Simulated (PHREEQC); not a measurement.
Part of a PHREEQC output (ion-association model, wateq4f.dat) (species under 1e-09 mol/kgw left out):

```
Initial solution 1.

-----------------------------Solution composition------------------------------

	Elements           Molality       Moles

	Cl                6.500e-03   6.500e-03
	Cu(2)             4.300e-02   4.300e-02
	Na                6.500e-03   6.500e-03
	S(6)              4.960e-02   4.960e-02

----------------------------Description of solution----------------------------

                                       pH  =   2.253      Charge balance
                                       pe  =   4.000
                        Activity of water  =   0.998
                 Ionic strength (mol/kgw)  =   1.145e-01
                       Mass of water (kg)  =   1.000e+00
                 Total alkalinity (eq/kg)  =  -1.320e-02
                       Temperature (°C)  =  25.00
                  Electrical balance (eq)  =   3.868e-12
 Percent error, 100*(Cat-|An|)/(Cat+|An|)  =   0.00
                               Iterations  =   8
                                  Total H  = 1.110256e+02
                                  Total O  = 5.570462e+01

----------------------------Distribution of species----------------------------

                                               Log       Log       Log    mole V
   Species          Molality    Activity  Molality  Activity     Gamma  cm³/mol

   H+              6.806e-03   5.580e-03    -2.167    -2.253    -0.086      0.00
   H2O             5.551e+01   9.984e-01     1.744    -0.001     0.000     18.07
Cl            6.500e-03
   Cl-             6.334e-03   4.777e-03    -2.198    -2.321    -0.123     (0)
   CuCl+           1.651e-04   1.254e-04    -3.782    -3.902    -0.119     (0)
   CuCl2           3.133e-07   3.216e-07    -6.504    -6.493     0.011     (0)
Cu(2)         4.300e-02
   Cu+2            2.530e-02   9.750e-03    -1.597    -2.011    -0.414     (0)
   CuSO4           1.754e-02   1.800e-02    -1.756    -1.745     0.011     (0)
   CuCl+           1.651e-04   1.254e-04    -3.782    -3.902    -0.119     (0)
   CuCl2           3.133e-07   3.216e-07    -6.504    -6.493     0.011     (0)
   CuOH+           2.297e-08   1.745e-08    -7.639    -7.758    -0.119     (0)
Na            6.500e-03
   Na+             6.220e-03   4.819e-03    -2.206    -2.317    -0.111     (0)
   NaSO4-          2.800e-04   2.184e-04    -3.553    -3.661    -0.108     (0)
S(6)          4.960e-02
   SO4-2           2.539e-02   9.045e-03    -1.595    -2.044    -0.448     (0)
   CuSO4           1.754e-02   1.800e-02    -1.756    -1.745     0.011     (0)
   HSO4-           6.394e-03   4.906e-03    -2.194    -2.309    -0.115     (0)
   NaSO4-          2.800e-04   2.184e-04    -3.553    -3.661    -0.108     (0)

------------------------------Saturation indices-------------------------------

  Phase               SI** log IAP   log K(298 K,   1 atm)

  Antlerite        -7.36      0.93    8.29  Cu3(OH)4SO4
  Atacamite        -6.92      0.42    7.34  Cu2(OH)3Cl
  Brochantite     -11.91      3.43   15.34  Cu4(OH)6SO4
  Chalcanthite     -1.42     -4.06   -2.64  CuSO4:5H2O
  Cu(OH)2          -6.15      2.49    8.64  Cu(OH)2
  CuOCuSO4        -13.09     -1.56   11.53  CuO:CuSO4
  CuSO4            -7.06     -4.05    3.01  CuSO4
  H2(g)           -12.51    -15.66   -3.15  H2
  H2O(g)           -1.51     -0.00    1.51  H2O
  Halite           -6.22     -4.64    1.58  NaCl
  Langite         -13.36      3.43   16.79  Cu4(OH)6SO4:H2O
  Melanothallite  -10.38     -6.65    3.73  CuCl2
  Mirabilite       -5.57     -6.68   -1.11  Na2SO4:10H2O
  O2(g)           -58.18    -61.07   -2.89  O2
  Tenorite         -5.12      2.50    7.62  CuO
  Thenardite       -6.50     -6.68   -0.18  Na2SO4

**For a gas, SI = log10(fugacity). Fugacity = pressure * phi / 1 atm.
  For ideal gases, phi = 1.
```

**Question.** What share of the Cu does its main species hold, and what mean charge does dissolved Cu carry?

**Answer.** Cu+2 holds 59 % of the Cu; over all its species the charge per Cu is 1.18.

No solid was allowed to form. Rows of some solids may be left out of the saturation table. The pe isn't typed and stays at its default of 4, so the indices of metals, sulfur and redox gases mean little.
